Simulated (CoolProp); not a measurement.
A single-stage vapour-compression cycle with the fluid: evaporating at 225.15 K (dew point), condensing at 253.15 K (bubble point), superheat 10 K, subcooling 0 K, compressor efficiency 0.75, no pressure losses. The same conditions are run with several fluids, on thermodynamics alone (safety and materials aside).

The numbers come from the reference Helmholtz-energy equation of state of each fluid (1-butene: Lemmon 2005; R1234ze(E): Thol 2016; R134a: Tillner-Roth 1994; propylene: Lemmon 2013; CHF3 (R23): Penoncello 2003; propane: Lemmon 2009) in CoolProp.

```tsv
fluid	cooling COP	pressure ratio	discharge temperature (K)	refrigerating effect (kJ/kg)	volumetric capacity (kJ/m³)
1-butene	5.47	4.11	287.2	384	___
R1234ze(E)	5.42	4.12	278.8	___	256
R134a	5.40	4.02	___	203	355
propylene	___	___	289.9	390	862
CHF3 (R23)	4.95	2.69	294.2	177	3650
propane	5.40	3.15	285.0	382	686
```

Complete the blanks.


- 1-butene, volumetric capacity (kJ/m³): 156
- R1234ze(E), refrigerating effect (kJ/kg): 184
- R134a, discharge temperature (K): 286.1
- propylene, cooling COP: 5.37
- propylene, pressure ratio: 3.07
